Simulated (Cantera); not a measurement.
A Cantera script and what it prints.

```python
import numpy as np
import cantera as ct

gas_names = """
    NH3 Li H2 N2O
""".split()
cond_names = """
    Li2O(s) Li2O(L)
""".split()


# ... load() reads the species with a 1 bar reference pressure and builds the phases ...
species = {s.name: s for s in load("nasa_gas.yaml", gas_names) + load("nasa_condensed.yaml", cond_names)}
# Each term lists the table entries of one substance; the one whose range holds T is used.
reactions = {
    'Li2O + 2 NH3(g) = 2 Li(g) + 3 H2(g) + N2O(g)':
        [(-1, ['Li2O(s)', 'Li2O(L)']), (-2, ['NH3']), (2, ['Li']), (3, ['H2']), (1, ['N2O'])],
}


def pick(names, T):
    return next(species[n] for n in names if species[n].thermo.min_temp <= T <= species[n].thermo.max_temp)


results = []
for label, terms in reactions.items():
    print(label)
    print("     T/K   dH/kJ  dS/(J/K)   dG/kJ   log10 K")
    for T in [300, 1475, 1625, 1775, 1925, 2075]:
        used = [(nu, pick(names, T)) for nu, names in terms]
        dH = sum(nu * s.thermo.h(T) for nu, s in used) / 1e6
        dS = sum(nu * s.thermo.s(T) for nu, s in used) / 1e3
        dG = dH - T * dS / 1e3
        logK = -dG * 1e6 / (ct.gas_constant * T * np.log(10))
        results.append((label, T, dH, dS, dG, logK, [s.name for _, s in used]))
        print(f"{T:8g} {dH:8.1f} {dS:8.1f} {dG:8.1f} {logK:8.2f}")
```

It prints:

```
Li2O + 2 NH3(g) = 2 Li(g) + 3 H2(g) + N2O(g)
     T/K   dH/kJ  dS/(J/K)   dG/kJ   log10 K
     300   1090.9    466.4    950.9  -165.57
    1475   1088.4    478.7    382.4   -13.54
    1625   1083.7    475.6    310.8    -9.99
    1775   1078.5    472.5    239.7    -7.05
    1925   1014.3    437.7    171.7    -4.66
    2075   1008.4    434.8    106.2    -2.67
```

Cantera with NASA thermochemical tables; ideal gases at 1 bar, condensed phases pure. Condensed species are held in their standard states even where they would react or evaporate.
